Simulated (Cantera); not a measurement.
Charge: 1 mol SiF4, 0.26 mol CH4, a varied amount of H2, held at 100 Torr.

These are equilibrium values from Cantera (NASA tables, ideal gas, pure condensed phases), not measurements of a reactor. Candidate condensed phases: C, C6H6, C7H8, C8H18, Si, SiC; 113 gas species. The tables' values for SiF2, SiF3 are old estimates. Kinetics and transport are ignored.

Stable condensed phases, one row left out:

```
T in K \ n(H2) in mol
          190  230  280  340  410  500  600  730  880 1100 1300 1600 1900
   2575     A    A    A    A    A    A    A    A    A    A    A    A    A
   2475     A    A    A    A    A    A    A    A    A    A    A    A    A
   2375     A    A    A    A    A    A    A    A    A    A    A    A    A
   2275     A    A    A    A    A    A    A    A    A    A    A    A    A
   2175     B    B    B    B    B    B    A    A    A    A    A    A    A
   1975     B    B    B    B    B    B    B    B    B    B    B    B    B
   1875     B    B    B    B    B    B    B    B    B    B    B    B    B
   1775     B    B    B    B    B    B    B    B    B    B    B    B    B
   1675     B    B    B    B    B    B    B    B    B    B    B    B    B
   1575     B    B    B    B    B    B    B    B    B    B    B    B    B
   1475     C    B    B    B    B    B    B    B    B    B    B    B    B
   1375     C    C    B    B    B    B    B    B    B    B    B    B    B
```

A: gas only; B: SiC; C: C + SiC.

Q: Give the row for 2075 K.

A: 190: SiC; 230: SiC; 280: SiC; 340: SiC; 410: SiC; 500: SiC; 600: SiC; 730: SiC; 880: SiC; 1100: SiC; 1300: SiC; 1600: SiC; 1900: SiC.
